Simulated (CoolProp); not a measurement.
Vapour-liquid equilibrium of R125 (1) + CF3OCH3 (HFE-143m) (2) at 19.65 °C; x and y are mole fractions of (1).

Computed with CoolProp (multi-fluid Helmholtz-energy mixture model, Lemmon 2005 and Akasaka 2012; pair parameters Bell 2016).

```
x      bubble pressure, mixture model (bar)  bubble pressure, Raoult's law (bar)  y, mixture model  y, Raoult's law
-----  ------------------------------------  -----------------------------------  ----------------  ---------------
0.05                                  5.190                                5.248             0.095            0.114
0.125                                 5.647                                5.776             0.224            0.258
0.2                                   6.121                                6.304             0.336            0.379
0.275                                 6.611                                6.832             0.436            0.480
0.35                                    [?]                                7.360             0.523            0.568
0.425                                 7.631                                7.889             0.601            0.643
0.5                                   8.158                                8.417               [?]            0.709
0.575                                 8.695                                8.945               [?]            0.767
0.65                                  9.242                                9.473             0.790            0.819
0.725                                 9.799                                10.00             0.841            0.865
0.8                                   10.37                                10.53             0.889            0.907
0.875                                 10.94                                11.06             0.933            0.945
0.95                                  11.54                                11.59             0.974            0.979
```

### Question
Fill in the missing entries.

### Answer

- 0.35, bubble pressure, mixture model (bar): 7.115
- 0.5, y, mixture model: 0.671
- 0.575, y, mixture model: 0.733

The largest gap from Raoult's law is -3.3 % in bubble pressure, at x = 0.35. No azeotrope shows between x = 0.05 and 0.95.

The pair parameters rest on a limited set of measurements; away from them the model extrapolates.
